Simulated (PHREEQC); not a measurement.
# Brackish or sea water: an equilibrium model

A made-up water analysis in mmol/kgw, 65 °C, pH 7.59:

```
constituent           mmol/kgw
--------------------  --------
Na                         370
K                         1.53
Ca                       0.197
Mg                        23.1
Cl                         415
S(6)                      6.09
Alkalinity (meq/kgw)       1.5
Li                       0.113
Si                       0.104
Ba                        0.02
Br                       0.587
B                        0.074
```

Cl is adjusted to close the charge balance.
Valence states are taken as typed.

All values are PHREEQC results (Pitzer model, pitzer.dat), not measurements.

Each row changes one thing in this solution. No solid was allowed to form.

```csv
case,HCO3- (mol/kgw),H4SiO4 (mol/kgw),B(OH)3 (mol/kgw),CO2 (mol/kgw),CO3-2 (mol/kgw),MgCO3 (mol/kgw),SI of Magnesite (MgCO3),SI of Barite (BaSO4)
as made,0.00140,0.000101,7.05e-5,4.10e-5,2.07e-5,2.02e-5,+0.08,+0.99
Alkalinity from 1.5 to 3 mmol/kgw,0.00281,0.000101,7.05e-5,8.26e-5,4.16e-5,4.06e-5,+0.38,+0.99
temperature from 65 to 60 °C at the same typed pH,0.00140,0.000101,7.05e-5,4.10e-5,2.02e-5,1.90e-5,+0.07,+1.03
pH from 7.59 to 8.59 at the same alkalinity,0.000817,7.74e-5,4.94e-5,2.40e-6,0.000121,0.000117,+0.84,+0.99
pH from 7.59 to 7.09 at the same alkalinity,0.00147,0.000103,7.28e-5,0.000136,6.86e-6,6.72e-6,-0.40,+0.99
Ca from 0.197 to 0.394 mmol/kgw,0.00140,0.000101,7.05e-5,4.10e-5,2.07e-5,2.02e-5,+0.08,+0.99
```

Some of these states are supersaturated (in Barite, Magnesite (slow to form), for instance). Away from 25 °C the constants follow the database's enthalpies or fits; those with neither stay at their 25 °C values.
